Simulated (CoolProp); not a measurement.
The fluid at 273.15 K and 0.0556 MPa flows at 0.08 m/s in a round tube of 20 mm bore and 45 µm roughness, fully developed (64/Re and Nu = 3.66 if laminar; Colebrook and Gnielinski if turbulent). The same conditions are run with several fluids, on thermodynamics alone (safety and materials aside).

Computed with CoolProp (reference Helmholtz-energy equation of state of each fluid (R1234ze(E): Thol 2016; n-butane: Bücker 2006; R1234yf: Lemmon 2022; R410A: Lemmon 2003; R404A: Lemmon 2003)). Blends and air are pseudo-pure fits.

| fluid | Reynolds number | Darcy friction factor | pressure drop (Pa/m) | heat-transfer coefficient (W/(m² K)) | mass flow (kg/h) |
|---|---|---|---|---|---|
| R1234ze(E) | 403 | 0.159 | 0.0723 | 2.15 | 0.257 |
| n-butane | 343 | 0.187 | 0.0434 | 2.60 | 0.132 |
| R1234yf | 401 | 0.160 | 0.0725 | 2.15 | 0.257 |
| R410A | 245 | 0.261 | 0.0750 | 2.09 | 0.162 |
| R404A | 344 | 0.186 | 0.0720 | 2.12 | 0.219 |

Transport values come from each fluid's own correlations; those of R1234ze(E), R1234yf are estimates that may be off by 10 % or more.
